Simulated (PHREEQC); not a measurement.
PHREEQC input (ion-association model, phreeqc.dat):

```
SOLUTION 1
  temp 25
  units mmol/kgw
  pH 3.44
  pe 9.2
  Na 4.43
  K 0.199
  Ca 0.772
  Mg 0.46
  Cl 2.82
  S(6) 3.49
  Al 0.711
  Mn(2) 0.124
  Sr 0.0315
END
```

Output (species under 1e-12 mol/kgw left out):

```
Initial solution 1.

-----------------------------Solution composition------------------------------

	Elements           Molality       Moles

	Al                7.110e-04   7.110e-04
	Ca                7.720e-04   7.720e-04
	Cl                2.820e-03   2.820e-03
	K                 1.990e-04   1.990e-04
	Mg                4.600e-04   4.600e-04
	Mn(2)             1.240e-04   1.240e-04
	Na                4.430e-03   4.430e-03
	S(6)              3.490e-03   3.490e-03
	Sr                3.150e-05   3.150e-05

----------------------------Description of solution----------------------------

                                       pH  =   3.440
                                       pe  =   9.200
    Specific Conductance (µS/cm,  25°C)  = 1047
                        Density (g/cm³)  =   0.99760
                               Volume (L)  =   1.00303
                        Activity of water  =   1.000
                 Ionic strength (mol/kgw)  =   1.262e-02
                       Mass of water (kg)  =   1.000e+00
                 Total alkalinity (eq/kg)  =  -4.637e-04
                       Temperature (°C)  =  25.00
                  Electrical balance (eq)  =   2.007e-04
 Percent error, 100*(Cat-|An|)/(Cat+|An|)  =   1.21
                               Iterations  =   6
                                  Total H  = 1.110129e+02
                                  Total O  = 5.552018e+01

----------------------------Distribution of species----------------------------

                                               Log       Log       Log    mole V
   Species          Molality    Activity  Molality  Activity     Gamma  cm³/mol

   H+              4.009e-04   3.631e-04    -3.397    -3.440    -0.043      0.00
   OH-             3.133e-11   2.787e-11   -10.504   -10.555    -0.051     -4.02
   H2O             5.551e+01   9.998e-01     1.744    -0.000     0.000     18.07
Al            7.110e-04
   AlSO4+          4.828e-04   4.311e-04    -3.316    -3.365    -0.049     (0)
   Al+3            1.992e-04   8.168e-05    -3.701    -4.088    -0.387    -41.81
   Al(SO4)2-       2.548e-05   2.276e-05    -4.594    -4.643    -0.049     (0)
   AlOH+2          3.469e-06   2.234e-06    -5.460    -5.651    -0.191    -27.52
   Al(OH)2+        5.382e-08   4.822e-08    -7.269    -7.317    -0.048     (0)
   AlHSO4+2        2.191e-08   1.388e-08    -7.659    -7.858    -0.198     (0)
   Al(OH)3         1.951e-11   1.956e-11   -10.710   -10.709     0.001     (0)
Ca            7.720e-04
   Ca+2            6.482e-04   4.171e-04    -3.188    -3.380    -0.191    -17.89
   CaSO4           1.235e-04   1.238e-04    -3.908    -3.907     0.001      7.50
   CaHSO4+         3.312e-07   2.955e-07    -6.480    -6.529    -0.050     (0)
Cl            2.820e-03
   Cl-             2.819e-03   2.511e-03    -2.550    -2.600    -0.050     18.15
   MnCl+           7.672e-07   6.864e-07    -6.115    -6.163    -0.048     -3.03
   MnCl2           7.501e-10   7.523e-10    -9.125    -9.124     0.001     85.89
K             1.990e-04
   K+              1.967e-04   1.751e-04    -3.706    -3.757    -0.051      9.08
   KSO4-           2.292e-06   2.054e-06    -5.640    -5.688    -0.048     34.18
Mg            4.600e-04
   Mg+2            3.671e-04   2.381e-04    -3.435    -3.623    -0.188    -21.58
   MgSO4           9.290e-05   9.317e-05    -4.032    -4.031     0.001      5.84
   MgOH+           2.648e-12   2.381e-12   -11.577   -11.623    -0.046     (0)
Mn(2)         1.240e-04
   Mn+2            1.034e-04   6.710e-05    -3.986    -4.173    -0.188    -19.70
   MnSO4           1.986e-05   1.992e-05    -4.702    -4.701     0.001     22.54
   MnCl+           7.672e-07   6.864e-07    -6.115    -6.163    -0.048     -3.03
   MnCl2           7.501e-10   7.523e-10    -9.125    -9.124     0.001     85.89
   MnOH+           5.309e-12   4.750e-12   -11.275   -11.323    -0.048     (0)
Na            4.430e-03
   Na+             4.393e-03   3.927e-03    -2.357    -2.406    -0.049     -1.36
   NaSO4-          3.667e-05   3.285e-05    -4.436    -4.483    -0.048     14.44
S(6)          3.490e-03
   SO4-2           2.609e-03   1.669e-03    -2.583    -2.778    -0.194     14.82
   AlSO4+          4.828e-04   4.311e-04    -3.316    -3.365    -0.049     (0)
   CaSO4           1.235e-04   1.238e-04    -3.908    -3.907     0.001      7.50
   MgSO4           9.290e-05   9.317e-05    -4.032    -4.031     0.001      5.84
   HSO4-           6.605e-05   5.892e-05    -4.180    -4.230    -0.050     40.35
   NaSO4-          3.667e-05   3.285e-05    -4.436    -4.483    -0.048     14.44
   Al(SO4)2-       2.548e-05   2.276e-05    -4.594    -4.643    -0.049     (0)
   MnSO4           1.986e-05   1.992e-05    -4.702    -4.701     0.001     22.54
   SrSO4           5.452e-06   5.468e-06    -5.263    -5.262     0.001     24.24
   KSO4-           2.292e-06   2.054e-06    -5.640    -5.688    -0.048     34.18
   CaHSO4+         3.312e-07   2.955e-07    -6.480    -6.529    -0.050     (0)
   AlHSO4+2        2.191e-08   1.388e-08    -7.659    -7.858    -0.198     (0)
Sr            3.150e-05
   Sr+2            2.605e-05   1.680e-05    -4.584    -4.775    -0.190    -17.55
   SrSO4           5.452e-06   5.468e-06    -5.263    -5.262     0.001     24.24

------------------------------Saturation indices-------------------------------

  Phase               SI** log IAP   log K(298 K,   1 atm)

  Al(OH)3(a)       -4.57      6.23   10.80  Al(OH)3
  Alunite           0.46     -0.94   -1.40  KAl3(SO4)2(OH)6
  Celestite        -0.89     -7.55   -6.66  SrSO4
  Gibbsite         -1.88      6.23    8.11  Al(OH)3
  Gypsum           -1.58     -6.16   -4.58  CaSO4:2H2O
  H2(g)           -25.33    -28.43   -3.10  H2
  H2O(g)           -1.50     -0.00    1.50  H2O
  Halite           -6.58     -5.01    1.57  NaCl
  Hausmannite     -27.63     33.40   61.03  Mn3O4
  Manganite        -9.99     15.35   25.34  MnOOH
  O2(g)           -32.63    -35.52   -2.89  O2
  Pyrochroite     -12.49      2.71   15.20  Mn(OH)2
  Pyrolusite      -13.39     27.99   41.38  MnO2:H2O
  Sylvite          -7.26     -6.36    0.90  KCl

**For a gas, SI = log10(fugacity). Fugacity = pressure * phi / 1 atm.
  For ideal gases, phi = 1.
```

No solid was allowed to form. Rows of some solids may be left out of the saturation table. The printed conductance leaves out ions that have no diffusion coefficient in the database.
